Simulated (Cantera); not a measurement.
A Cantera script and its output.

```python
import numpy as np
import cantera as ct

gas = ct.Solution("gri30.yaml")
gas.TPX = 2148, 500000, {'CH4': 1, 'CO2': 4.4}
reactor = ct.IdealGasConstPressureReactor(gas, energy="off", clone=False)
net = ct.ReactorNet([reactor])
net.rtol, net.atol = 1e-08, 1e-18
show = ['CH4', 'CO2', 'H', 'H2O2', 'HO2', 'HCO', 'CH2CO']
times = np.geomspace(0.0004, 7, 15)

steps = ct.SolutionArray(gas, extra=["t"])
rows = []
print(f"{'t/s':>10s}{'T/K':>9s}{'P/Pa':>11s}" + "".join(f"{s:>11s}" for s in show))
for t in times:
    while net.time < t:
        t_next = net.step()
        steps.append(gas.state, t=t_next)
    rows.append([np.interp(t, steps.t, y) for y in (steps.T, steps.P, *steps(*show).X.T)])
    print(f"{t:10.3e}{rows[-1][0]:9.1f}{rows[-1][1]:11.4g}" + "".join(f"{x:11.3e}" for x in rows[-1][2:]))
rate = np.gradient(steps.T, steps.t)
print("integrator steps:", len(steps.t))
if steps.T.max() > steps.T[0] + 200:
    print(f"time of steepest temperature rise: {steps.t[rate.argmax()]:.4e} s")
gas.TPX = 2148, 500000, {'CH4': 1, 'CO2': 4.4}
gas.equilibrate("TP")
print(f"equilibrium (TP): T = {gas.T:.1f} K  " + "  ".join(f"{s} {gas[s].X[0]:.3e}" for s in show))
```

It prints:

```
       t/s      T/K       P/Pa        CH4        CO2          H       H2O2        HO2        HCO      CH2CO
 4.000e-04   2148.0      5e+05  2.412e-03  3.339e-01  4.064e-04  1.879e-09  1.616e-09  6.190e-07  1.229e-04
 8.038e-04   2148.0      5e+05  1.483e-03  2.868e-01  4.361e-04  1.365e-09  1.104e-09  4.110e-07  4.175e-05
 1.615e-03   2148.0      5e+05  3.121e-04  2.632e-01  4.510e-04  1.155e-09  9.361e-10  2.985e-07  5.010e-06
 3.246e-03   2148.0      5e+05  2.150e-06  2.599e-01  4.955e-04  1.341e-09  1.110e-09  3.022e-07  3.286e-08
 6.522e-03   2148.0      5e+05  4.107e-10  2.599e-01  4.989e-04  1.359e-09  1.126e-09  3.041e-07  2.254e-12
 1.310e-02   2148.0      5e+05  3.820e-10  2.599e-01  4.989e-04  1.359e-09  1.126e-09  3.041e-07  1.809e-12
 2.633e-02   2148.0      5e+05  3.820e-10  2.599e-01  4.989e-04  1.359e-09  1.126e-09  3.041e-07  1.809e-12
 5.292e-02   2148.0      5e+05  3.820e-10  2.599e-01  4.989e-04  1.359e-09  1.126e-09  3.041e-07  1.809e-12
 1.063e-01   2148.0      5e+05  3.820e-10  2.599e-01  4.989e-04  1.359e-09  1.126e-09  3.041e-07  1.809e-12
 2.137e-01   2148.0      5e+05  3.820e-10  2.599e-01  4.989e-04  1.359e-09  1.126e-09  3.041e-07  1.809e-12
 4.293e-01   2148.0      5e+05  3.820e-10  2.599e-01  4.989e-04  1.359e-09  1.126e-09  3.041e-07  1.809e-12
 8.627e-01   2148.0      5e+05  3.820e-10  2.599e-01  4.989e-04  1.359e-09  1.126e-09  3.041e-07  1.809e-12
 1.734e+00   2148.0      5e+05  3.820e-10  2.599e-01  4.989e-04  1.359e-09  1.126e-09  3.041e-07  1.809e-12
 3.484e+00   2148.0      5e+05  3.820e-10  2.599e-01  4.989e-04  1.359e-09  1.126e-09  3.041e-07  1.809e-12
 7.000e+00   2148.0      5e+05  3.820e-10  2.599e-01  4.989e-04  1.359e-09  1.126e-09  3.041e-07  1.809e-12
integrator steps: 1741
equilibrium (TP): T = 2148.0 K  CH4 4.082e-10  CO2 2.599e-01  H 4.989e-04  H2O2 1.359e-09  HO2 1.126e-09  HCO 3.041e-07  CH2CO 1.909e-12
```

Cantera simulation using GRI-Mech 3.0 (53 species, 325 reactions); the numbers are that mechanism's predictions, not measurements.
